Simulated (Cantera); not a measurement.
Cantera run:

```python
import numpy as np
import cantera as ct

gas_names = """
    C CCL CCL2 CCL3 CCL4 CH CHCL CHCL3 CH2 CH2CL2 CH3 CH3CL CH4 C2 C2CL2 C2CL4 C2CL6 C2H C2HCL
    C2H2,acetylene C2H2,vinylidene C2H3,vinyl C2H4 C2H5 C2H6 C3 C3H3,propargyl C3H4,allene C3H4,propyne
    C3H4,cyclo- C3H5,allyl C3H6,propylene C3H6,cyclo- C3H7,n-propyl C3H7,i-propyl C3H8 C4 C4H2
    C4H4,1,3-cyclo- C4H6,butadiene C4H6,2-butyne C4H6,cyclo- C4H8,1-butene C4H8,cis2-buten
    C4H8,tr2-butene C4H8,isobutene C4H8,cyclo- C4H9,n-butyl C4H9,i-butyl C4H9,s-butyl C4H9,t-butyl
    C4H10,isobutane C4H10,n-butane C5 C5H6,1,3cyclo- C5H8,cyclo- C5H10,1-pentene C5H10,cyclo-
    C5H11,pentyl C5H11,t-pentyl C5H12,n-pentane C5H12,i-pentane CH3C(CH3)2CH3 C6H2 C6H5,phenyl C6H6
    C6H10,cyclo- C6H12,1-hexene C6H12,cyclo- C6H13,n-hexyl C7H7,benzyl C7H8 C7H14,1-heptene
    C7H15,n-heptyl C7H16,n-heptane C8H8,styrene C8H10,ethylbenz C8H16,1-octene C8H17,n-octyl
    C8H18,isooctane C8H18,n-octane C9H19,n-nonyl C10H8,naphthale C10H21,n-decyl C12H9,o-bipheny
    C12H10,bipheny CL CL2 H HCL H2 Si SiC SiC2 SiC4H12 SiCL SiCL2 SiCL3 SiCL4 SiH SiHCL3 SiH2 SiH2CL2
    SiH3 SiH3CL SiH4 Si2 Si2C Si3
""".split()
cond_names = """
    C(gr) C6H6(L) C7H8(L) C8H18(L),n-octa Si(cr) Si(L) SiC(b)
""".split()


def load(file, names, dense=False):
    # The tables refer to 1 bar. Condensed volumes are neglected.
    table = {s.name: s for s in ct.Species.list_from_file(file)}
    out = []
    for n in names:
        d = dict(table[n].input_data)
        d["thermo"] = dict(d["thermo"], **{"reference-pressure": 1e5})
        if dense:
            d["equation-of-state"] = {"model": "constant-volume", "density": "1e6 g/cm^3"}
        out.append(ct.Species.from_dict(d))
    return out


gas = ct.Solution(thermo="ideal-gas", species=load("nasa_gas.yaml", gas_names))
cond = {s.name: ct.Solution(thermo="fixed-stoichiometry", species=[s], name=s.name)
        for s in load("nasa_condensed.yaml", cond_names, dense=True)}
atoms = {
    'CH3SiCl3': {'C': 1, 'H': 3, 'Si': 1, 'CL': 3},
    'C2H4': {'C': 2, 'H': 4},
    'H2': {'H': 2},
}
top_T = {'C(gr)': 4500, 'SiC(b)': 3050}  # K; cautious upper limits of use, not melting points


def equilibrate(T, P, feed):
    n = {}
    for name, mol in feed.items():
        for a, k in atoms[name].items():
            n[a] = n.get(a, 0.0) + k * mol
    gas.TPX = T, P, n
    mass = sum(n.values()) * gas.mean_molecular_weight
    gas.equilibrate("TP")
    valid = [c for c in cond.values() if c.min_temp <= T <= top_T.get(c.name, c.max_temp)]
    mix = ct.Mixture([(gas, mass / gas.mean_molecular_weight)] + [(c, 0.0) for c in valid])
    mix.T, mix.P = T, P
    mix.equilibrate("TP", solver="vcs", rtol=1e-11, max_steps=5000)
    return mix


results = []
feed = {'CH3SiCl3': 1, 'C2H4': 0.36, 'H2': 770}  # mol
P = 170  # Pa
for T in [1675, 1725, 1775, 1825, 1875, 1925, 1975, 2025, 2075, 2125]:
    mix = equilibrate(T, P, feed)
    results.append((T, P, feed, dict(zip(mix.species_names, mix.species_moles))))

top = {s: max(r[3][s] / sum(r[3][g] for g in gas_names) for r in results) for s in gas_names}
cols = sorted((s for s in top if top[s] > 1e-06), key=lambda s: -top[s])[:8]
seen = [c for c in cond_names if any(r[3].get(c, 0) > 1e-12 for r in results)]
print("log10 of partial pressures in bar; condensed amounts in mol")
print(f"{'T/K':>10s}" + "".join(f"{s[:9]:>10s}" for s in cols + seen))
for T, P, feed, n in results:
    ng = sum(n[g] for g in gas_names)
    print(f"{T:10.4g}" + "".join(f"{np.log10(max(n[s] / ng * P / 1e5, 1e-99)):10.3f}" for s in cols)
          + "".join(f"{n.get(c, 0):10.4g}" for c in seen))
```

Result:

```
log10 of partial pressures in bar; condensed amounts in mol
       T/K        H2         H       HCL        Si C2H2,acet        CL      SiC2       SiH     C(gr)    SiC(b)
      1675    -2.772    -5.321    -5.183    -8.234    -7.009    -7.839   -10.412    -9.395    0.6325    0.9963
      1725    -2.773    -5.118    -5.184    -7.767    -6.809    -7.639    -9.802    -8.999    0.5862    0.9905
      1775    -2.774    -4.926    -5.185    -7.327    -6.621    -7.451    -9.228    -8.625    0.5241    0.9752
      1825    -2.776    -4.744    -5.187    -6.911    -6.444    -7.273    -8.685    -8.273    0.4502    0.9368
      1875    -2.778    -4.573    -5.190    -6.518    -6.278    -7.105    -8.172    -7.940    0.3815    0.8445
      1925    -2.782    -4.410    -5.195    -6.146    -6.121    -6.947    -7.687    -7.626    0.3643    0.6314
      1975    -2.786    -4.257    -5.200    -5.792    -5.974    -6.798    -7.226    -7.328    0.5038    0.1568
      2025    -2.792    -4.112    -5.208    -5.716    -5.836    -6.656    -7.049    -7.306    0.2569         0
      2075    -2.800    -3.975    -5.217    -5.713    -5.766    -6.523    -7.009    -7.356         0         0
      2125    -2.810    -3.845    -5.229    -5.712    -5.769    -6.398    -7.040    -7.405         0         0
```

Equilibrium computed with Cantera from the NASA thermochemical tables; the gas is ideal and each condensed phase is pure. The feed counts by its element totals alone.
